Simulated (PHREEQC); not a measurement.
2.1 mol of Quartz (SiO2) reacts with 1 kg of water at 80 °C by the database's rate law, with 0.44 m² per mol, salt factor 1. Oxygen is held at 0.21 atm. The system is closed to CO2. No other solid was allowed to form.

Base run: PHREEQC, ion-association model, phreeqc.dat. Each further column changes one thing. The table gives dissolved Si (mol/kgw).

| time (s) | base | surface area ten times larger | temperature from 80 to 95 °C |
|---|---|---|---|
| 90000 | 4.82e-7 | 4.80e-6 | 1.68e-6 |
| 226000 | 1.21e-6 | 1.20e-5 | 4.21e-6 |
| 358000 | 1.91e-6 | 1.88e-5 | 6.65e-6 |
| 900000 | 4.80e-6 | 4.60e-5 | 1.66e-5 |
| 2260000 | 1.20e-5 | 0.000108 | 4.10e-5 |
| 3580000 | 1.88e-5 | 0.000160 | 6.38e-5 |
| 9000000 | 4.60e-5 | 0.000311 | 0.000150 |
| 2.26e7 | 0.000108 | 0.000459 | 0.000319 |
| 3.58e7 | 0.000160 | 0.000494 | 0.000435 |
| 9.00e7 | 0.000311 | 0.000505 | 0.000647 |

Away from 25 °C the constants follow the database's enthalpies or fits; those with neither stay at their 25 °C values.
